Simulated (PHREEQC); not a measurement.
0.38 g of hydrous ferric oxide (600 m²/g; 0.2 weak and 0.005 strong sites per Fe, Dzombak-Morel constants, diffuse double layer) in 1 kg of water with 0.005 mol/kgw of an inert sodium salt and 0.0005 mol PbCl2 and 0.00042 mol NiCl2, at 25 °C; the pH is set by adding NaOH or the inert anion's acid. Oxygen is held at 0.21 atm. CO2 from the air is kept out. No solid was allowed to form.

Base run: PHREEQC, ion-association model, wateq4f.dat. Each further column changes one thing. The table gives Pb sorbed (%).

| pH | base | no electrostatic term (-no_edl) | background salt from 0.005 to 0.0005 mol/kgw | oxide from 0.38 to 1.9 g/kgw | 0.00024 mol/kgw CdCl2 added |
|---|---|---|---|---|---|
| 4 | 4.5 | 4.8 | 4.4 | 22.0 | 4.5 |
| 4.38 | 5.6 | 7.3 | 5.5 | 26.5 | 5.6 |
| 4.75 | 9.7 | 17.9 | 9.1 | 39.8 | 9.7 |
| 5.5 | 40.4 | 77.5 | 37.2 | 86.9 | 40.5 |
| 5.88 | 59.0 | 94.0 | 55.3 | 96.5 | 59.2 |
| 6.25 | 73.2 | 98.6 | 69.6 | 99.1 | 73.4 |
| 6.62 | 83.0 | 99.6 | 79.8 | 99.8 | 83.2 |
| 7.38 | 92.4 | 99.9 | 89.7 | 100.0 | 92.4 |
| 7.75 | 93.3 | 99.9 | 90.8 | 100.0 | 93.2 |
| 8.12 | 92.6 | 99.9 | 90.1 | 100.0 | 92.4 |
| 8.5 | 89.9 | 99.9 | 87.2 | 100.0 | 89.4 |
| 9.25 | 76.1 | 99.4 | 73.7 | 100.0 | 73.4 |
| 9.62 | 69.7 | 98.8 | 68.0 | 100.0 | 64.6 |
| 10 | 68.6 | 97.9 | 67.7 | 100.0 | 59.8 |

In at least one series the solution becomes supersaturated in solids that the run did not let form, among them Litharge, Ni(OH)2.
